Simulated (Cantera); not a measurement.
Charge: 1 mol Si(CH₃)₄, 0.017 mol CH₄, 17 mol H₂.

Method: chemical equilibrium by Gibbs-energy minimisation in Cantera with the NASA 1993 tables (ideal gas, pure condensed phases). Candidate condensed phases: C, C₆H₆, C₇H₈, C₈H₁₈, Si, SiC; 87 gas species. Equilibrium is a limit: real reactors are often held back by kinetics, nucleation or transport.

Stable condensed phases, one row left out:

```
T in K \ P in Pa
            100    270    720   1900   5200  14000  37000 100000
   2450       A      A      A      A      B      B      B      B
   2425       A      A      A      A      B      B      B      B
   2400       A      A      A      B      B      B      B      B
   2375       A      A      A      B      B      B      B      B
   2325       A      A      B      B      B      B      B      B
   2300       A      A      B      B      B      B      B      B
   2275       A      A      B      B      B      B      B      B
   2250       A      B      B      B      B      B      B      B
```

A: C; B: C + SiC.

Question: Give the row for 2350 K.

Answer: 100: C; 270: C; 720: C; 1900: C + SiC; 5200: C + SiC; 14000: C + SiC; 37000: C + SiC; 100000: C + SiC.
